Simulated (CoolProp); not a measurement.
A single-stage vapour-compression cycle with the fluid: evaporating at 312.15 K (dew point), condensing at 348.15 K (bubble point), superheat 5 K, subcooling 0 K, compressor efficiency 0.65, no pressure losses. The same conditions are run with several fluids, on thermodynamics alone (safety and materials aside).

Model: reference Helmholtz-energy equation of state of each fluid (isohexane: Lemmon 2006; propane: Lemmon 2009; R236FA: Pan 2012; CF3OCH3 (HFE-143m): Akasaka 2012; R114: Platzer 1990; isobutene: Lemmon 2005), in CoolProp. The equations of Platzer and Polt are older, rougher fits.

```tsv
fluid	cooling COP	pressure ratio	discharge temperature (K)	refrigerating effect (kJ/kg)	volumetric capacity (kJ/m³)
isohexane	4.79	3.24	349.7	260	428
propane	3.83	2.13	363.0	205	5810
R236FA	4.27	2.62	352.7	93.8	2600
CF3OCH3 (HFE-143m)	4.08	2.35	360.1	111	4410
R114	4.47	2.53	351.9	88.2	2060
isobutene	4.59	2.41	358.5	259	2820
```
